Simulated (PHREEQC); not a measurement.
Copper plating or etch bath: an equilibrium model

Dissolve 0.0027 mol/kgw CuSO4 and 0.29 mol/kgw FeCl3 at 25 °C. It is in equilibrium with CO2 at log p = -3.4 (atm). Otherwise closed; pH follows from the charge balance.

All values are PHREEQC results (ion-association model, phreeqc.dat), not measurements.

Question: Give the saturation index SI = log(IAP/K) of Fe(OH)3(a) (Fe(OH)3), Hematite (Fe2O3), Goethite (FeOOH), before anything precipitates. Which could form?

Answer: Fe(OH)3(a) -1.72; Hematite +10.36; Goethite +4.17. Supersaturated: Hematite, Goethite. (pH 1.92.)

The ionic strength is past about 0.7 mol/kgw, beyond the range of this activity model, so the values are rough.
